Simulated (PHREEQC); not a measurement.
Predominance of Mn at 25 °C: total Mn 0.0001 mol/kgw, Cl 0.0015, in an inert sodium salt; pH is set by adding NaOH or an inert acid, and the ionic strength runs from 0.0061 to 0.41 mol/kgw over the map. No CO2 enters from the air. The second axis is log10 of total C(4) in mol/kgw; Mn is present as Mn(2), closed to oxygen. The run lets Rhodochrosite, Pyrochroite precipitate or redissolve, and no other solid.  Each point names the form that holds most of the Mn.

The numbers come from PHREEQC with the ion-association model, wateq4f.dat.

Task: At log total C(4) = -6, how does the predominant form change with pH (grid from 2 to 12, step 0.62)?

Result: Mn+2 at pH 2 to 9.5; Pyrochroite (solid) at pH 10.12 to 12.

Task: At log total C(4) = -3.5, how does the predominant form change with pH (grid from 2 to 12, step 0.62)?

Result: Mn+2 at pH 2 to 7; Rhodochrosite (solid) at pH 7.62 to 10.75; Pyrochroite (solid) at pH 11.38 to 12.

Phases and species missing from the database can't appear, and slow reactions may keep a real system off this map.
